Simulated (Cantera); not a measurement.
**Adiabatic ignition**

An adiabatic, constant-pressure homogeneous reactor starts with CH₄ : O₂ : N₂ = 0.51 : 1.18 : 5.41 (molar parts), at 1450 K and 668 Torr.

Cantera simulation using GRI-Mech 3.0 (53 species, 325 reactions); the numbers are that mechanism's predictions, not measurements.

```tsv
t (s)	T (K)	x CH₄	x O₂	x CH₂O	x H₂O₂	x C₂H₄	x C₂H	x CO₂
2.00e-6	1450	0.0718	0.166	2.36e-10	1.36e-10	<1e-12	<1e-12	<1e-12
5.59e-6	1450	0.0718	0.166	2.11e-9	9.58e-10	<1e-12	<1e-12	<1e-12
1.56e-5	1450	0.0718	0.166	1.82e-8	5.69e-9	4.49e-12	<1e-12	<1e-12
4.37e-5	1450	0.0718	0.166	1.62e-7	2.45e-8	1.41e-10	<1e-12	1.58e-11
0.000122	1450	0.0718	0.166	1.67e-6	7.13e-8	5.20e-9	<1e-12	4.49e-10
0.000342	1450	0.0718	0.166	2.18e-5	1.21e-7	3.02e-7	<1e-12	2.23e-8
0.000956	1452	0.0712	0.166	0.000269	2.96e-7	1.73e-5	<1e-12	1.20e-6
0.00267	2474	<1e-12	0.0335	6.88e-11	1.21e-7	<1e-12	<1e-12	0.0447
0.00748	2591	<1e-12	0.0281	4.96e-11	1.68e-7	<1e-12	<1e-12	0.0512
0.0209	2586	<1e-12	0.0265	5.00e-11	1.62e-7	<1e-12	<1e-12	0.0511
0.0585	2586	<1e-12	0.0264	5.01e-11	1.62e-7	<1e-12	<1e-12	0.0511
0.164	2586	<1e-12	0.0264	5.01e-11	1.62e-7	<1e-12	<1e-12	0.0511
0.457	2586	<1e-12	0.0264	5.01e-11	1.62e-7	<1e-12	<1e-12	0.0511
1.28	2586	<1e-12	0.0264	5.01e-11	1.62e-7	<1e-12	<1e-12	0.0511
3.58	2586	<1e-12	0.0264	5.01e-11	1.62e-7	<1e-12	<1e-12	0.0511
10.0	2586	<1e-12	0.0264	5.01e-11	1.62e-7	<1e-12	<1e-12	0.0511
```
x: mole fraction; the columns are a selection and need not sum to one.

```json
{
  "time_of_steepest_temperature_rise": "2.40 ms",
  "temperature at 10.0 s": "2586 K",
  "equilibrium_temperature": "2586 K",
  "x(CH₄) at 10.0 s": "<1e-12 (gas-phase equilibrium <1e-12)",
  "x(O₂) at 10.0 s": "0.0264 (gas-phase equilibrium 0.0264)",
  "x(CH₂O) at 10.0 s": "5.01e-11 (gas-phase equilibrium 5.01e-11)"
}
```
